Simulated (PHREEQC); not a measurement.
A made-up water analysis in mg/L, 90 °C, pH 5.96, pe 11.4: Na 0.0095; K 0.00266; Ca 0.0276; Mg 0.0171; Cl 0.00422; S(6) as SO4 0.0836; Alkalinity as HCO3 0.09; O(0) (dissolved oxygen) 2.77e-05; Br 4.13e-05; Si as SiO2 0.00219; Ba 0.00201; Sr 0.00319; Li 5.91e-06.

Na is adjusted to close the charge balance.
Valence states are taken as typed.

All values are PHREEQC results (ion-association model, phreeqc.dat), not measurements.

```csv
quantity,before,after
ionic strength (mol/kgw),6.74e-6,8.82e-6
CO2 (mol/kgw),5.78e-6,3.40e-5
HCO3- (mol/kgw),2.21e-6,4.53e-6
MgSO4 (mol/kgw),5.50e-10,5.48e-10
HSO4- (mol/kgw),5.02e-10,1.44e-9
MgOH+ (mol/kgw),2.85e-10,9.87e-11
SI of Quartz (SiO2),-4.24,-4.24
SI of Barite (BaSO4),-4.42,-4.42
```

Task: Name the change that produced these shifts.
A. all concentrations times 3 at the same typed pH
B. Br from 4.13e-05 to 8.26e-05 mg/L
C. K from 0.00266 to 0.00133 mg/L
D. pH from 5.96 to 5.5 at the same alkalinity

Result: D, pH from 5.96 to 5.5 at the same alkalinity

Precipitation was switched off in this run. Away from 25 °C the constants follow the database's enthalpies or fits; those with neither stay at their 25 °C values.
